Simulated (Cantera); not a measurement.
Input: 1 mol acetone, 0.044 mol CO2, 1.8 mol H2, at 2998.15 K and 1 atm.

Equilibrium computed with Cantera from the NASA thermochemical tables; the gas is ideal and each condensed phase is pure. Candidate condensed phases: C, C6H6, C7H8, C8H18, H2O; 110 gas species. The feed counts by its element totals alone. Kinetics and transport are ignored.

Base state: H2 0.657, CO 0.173, H 0.126, C2H2 (acetylene) 0.0406, C2H 0.00134, C4H2 0.00105, C3 0.000302, C2H2 (vinylidene) 0.000128 (mole fractions); condensed: C(graphite).

Task: What changes in the equilibrium state with this change: temperature from 2998.15 K to 2573.15 K?

Result: 
```csv
species,before,after
H2,0.657,0.776
CO,0.173,0.182
H,0.126,0.0301
C2H2 (acetylene),0.0406,0.0113
C2,3.07e-5,1.38e-7
C3,0.000302,1.48e-6
C,4.91e-5,4.36e-7
C6H2,2.87e-5,4.35e-7
CH,1.81e-5,3.95e-7
"C(graphite), mol",1.39,1.82
```

Task: What changes in the equilibrium state with this change: acetone replaced by C?

Result: 
```tsv
species	before	after
H2	0.657	0.769
H	0.126	0.137
C2H2 (acetylene)	0.0406	0.0476
CO	0.173	0.0434
CH4	3.42e-5	4.68e-5
C2H3 (vinyl)	1.01e-5	1.27e-5
C3H3 (propargyl)	1.52e-5	1.93e-5
C(graphite), mol	1.39	0.743
```

Task: What changes in the equilibrium state with this change: pressure from 1 atm to 4.80 bar?

Result: 
| species | before | after |
|---|---|---|
| H2 | 0.657 | 0.714 |
| CO | 0.173 | 0.179 |
| H | 0.126 | 0.0605 |
| C2H2 (acetylene) | 0.0406 | 0.0441 |
| C2H4 | 4.54e-6 | 2.54e-5 |
| CH4 | 3.42e-5 | 0.000191 |
| C(graphite), mol | 1.39 | 1.38 |
